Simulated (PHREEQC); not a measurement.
KBr is added in steps, without added water, to 1 kg of water holding 0.01 mol/kgw NaAsO2, 3.9e-05 mol/kgw H2SO4 and 0.03 mol/kgw NaCl, at 85 °C. The system is closed to oxygen. The system is closed to CO2. Solids allowed: Arsenolite, Halite, Mirabilite. Others were left out.

Base run: PHREEQC, ion-association model, wateq4f.dat. Each further column changes one thing. The table gives KSO4- (mol/kgw).

```csv
KBr added (mol),base,Debye-Hückel limiting law,all activity coefficients set to 1,Davies equation for every ion
0,0,0,0,0
0.015,3.22e-6,2.45e-6,6.43e-6,3.23e-6
0.03,5.58e-6,4.03e-6,1.10e-5,5.61e-6
0.045,7.41e-6,5.12e-6,(withheld),7.49e-6
0.06,8.89e-6,5.89e-6,(withheld),9.04e-6
0.075,1.01e-5,6.45e-6,1.94e-5,1.04e-5
0.09,1.12e-5,6.85e-6,2.12e-5,1.15e-5
0.105,1.21e-5,(withheld),2.26e-5,1.25e-5
0.12,1.29e-5,7.34e-6,2.39e-5,1.35e-5
```

Problem. What belongs in the gaps?

Solution. 
- 0.045, all activity coefficients set to 1: 1.45e-5
- 0.06, all activity coefficients set to 1: 1.72e-5
- 0.105, Debye-Hückel limiting law: 7.14e-6

At this temperature some constants are extrapolated from 25 °C, and those without enthalpy data are left unchanged.
